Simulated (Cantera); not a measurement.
A closed system holds: 1 mol Ti(NMe2)4, 1.9 mol NH3, held at 1577 °C and 1.00 bar.

Method: chemical equilibrium by Gibbs-energy minimisation in Cantera with the NASA 1993 tables (ideal gas, pure condensed phases). Candidate condensed phases: C, C6H6, C7H8, C8H18, Ti, TiC, TiN; 93 gas species. The feed counts by its element totals alone. TiC: taken at fixed stoichiometry. The numbers say what is thermodynamically allowed, not how fast it happens.

Base state: H2 0.832, N2 0.164, HCN 0.00288, H 0.000491, CH4 0.000453, C2H2 (acetylene) 0.000217, HNC 0.000122 (mole fractions); condensed: C(graphite) + TiC(s).

Problem. What changes in the equilibrium state with this change: temperature from 1577 °C to 1852 °C?

Solution. 
```tsv
species	before	after
H2	0.832	0.825
N2	0.164	0.161
HCN	0.00288	0.00853
H	0.000491	0.00330
C2H2 (acetylene)	0.000217	0.00138
HNC	0.000122	0.000600
C(graphite), mol	6.93	6.78
TiC(s), mol	1.00	1.00
```

Problem. What changes in the equilibrium state with this change: temperature from 1577 °C to 1452 °C?

Solution. 
```
species             before     after
----------------  --------  --------
H2                   0.832     0.832
N2                   0.164     0.165
HCN                0.00288   0.00155
H                 0.000491  0.000169
C2H2 (acetylene)  0.000217   7.67e-5
HNC               0.000122   4.94e-5
CH4               0.000453  0.000692
NH3                8.11e-6   1.06e-5
C(graphite), mol      6.93      6.96
TiC(s), mol           1.00      1.00
```

Problem. What changes in the equilibrium state with this change: temperature from 1577 °C to 777 °C?

Solution. 
| species | before | after |
|---|---|---|
| H2 | 0.832 | 0.815 |
| N2 | 0.164 | 0.147 |
| CH4 | 0.000453 | 0.0380 |
| H | 0.000491 | 7.32e-9 |
| C2H2 (acetylene) | 0.000217 | 3.37e-9 |
| C(graphite), mol | 6.93 | 7.37 |
| TiC(s), mol | 1.00 | 0 |
| TiN(s), mol | 0 | 1.00 |
TiN: taken at fixed stoichiometry.
